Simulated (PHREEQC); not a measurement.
PHREEQC input (ion-association model, wateq4f.dat):

```
SOLUTION_MASTER_SPECIES
  Tma  Tma+  0  Tma  74.145  # tetramethylammonium, taken as a free cation
SOLUTION_SPECIES
  Tma+ = Tma+
    -log_k 0
    -gamma 4.0 0
SOLUTION 1
  temp 25
  units mol/kgw
  pH 7 charge
  F 0.244
  Tma 0.034
  Cl 4.1e-05
END
```

Output (species under 1e-12 mol/kgw left out):

```
Initial solution 1.

-----------------------------Solution composition------------------------------

	Elements           Molality       Moles

	Cl                4.100e-05   4.100e-05
	F                 2.440e-01   2.440e-01
	Tma               3.400e-02   3.400e-02

----------------------------Description of solution----------------------------

                                       pH  =   2.433      Charge balance
                                       pe  =   4.000
                        Activity of water  =   0.996
                 Ionic strength (mol/kgw)  =   3.827e-02
                       Mass of water (kg)  =   1.000e+00
                 Total alkalinity (eq/kg)  =  -2.100e-01
                       Temperature (°C)  =  25.00
                  Electrical balance (eq)  =  -1.533e-15
 Percent error, 100*(Cat-|An|)/(Cat+|An|)  =  -0.00
                               Iterations  =   9
                                  Total H  = 1.112225e+02
                                  Total O  = 5.550622e+01

----------------------------Distribution of species----------------------------

                                               Log       Log       Log    mole V
   Species          Molality    Activity  Molality  Activity     Gamma  cm³/mol

   H+              4.272e-03   3.694e-03    -2.369    -2.433    -0.063      0.00
   OH-             3.256e-12   2.700e-12   -11.487   -11.569    -0.081     (0)
   H2O             5.551e+01   9.960e-01     1.744    -0.002     0.000     18.07
Cl            4.100e-05
   Cl-             4.100e-05   3.403e-05    -4.387    -4.468    -0.081     (0)
F             2.440e-01
   HF              1.191e-01   1.202e-01    -0.924    -0.920     0.004     (0)
   H2F2            3.730e-02   3.763e-02    -1.428    -1.424     0.004     (0)
   F-              2.617e-02   2.169e-02    -1.582    -1.664    -0.081     (0)
   HF2-            1.206e-02   1.000e-02    -1.918    -2.000    -0.081     (0)
Tma           3.400e-02
   Tma+            3.400e-02   2.832e-02    -1.469    -1.548    -0.079     (0)

------------------------------Saturation indices-------------------------------

  Phase               SI** log IAP   log K(298 K,   1 atm)

  H2(g)           -12.87    -16.02   -3.15  H2
  H2O(g)           -1.51     -0.00    1.51  H2O
  O2(g)           -57.46    -60.35   -2.89  O2

**For a gas, SI = log10(fugacity). Fugacity = pressure * phi / 1 atm.
  For ideal gases, phi = 1.
```

No solid was allowed to form. Complexes and solids missing from the database can't appear. (CH3)4N+ isn't in the database: it is added as a free cation with an ion size of 4 Å. wateq4f.dat counts part of the HF as a dimer, H2F2, which phreeqc.dat doesn't know; its constant is uncertain. Rows of some solids may be left out of the saturation table. The pe isn't typed and stays at its default of 4, so the indices of metals, sulfur and redox gases mean little.
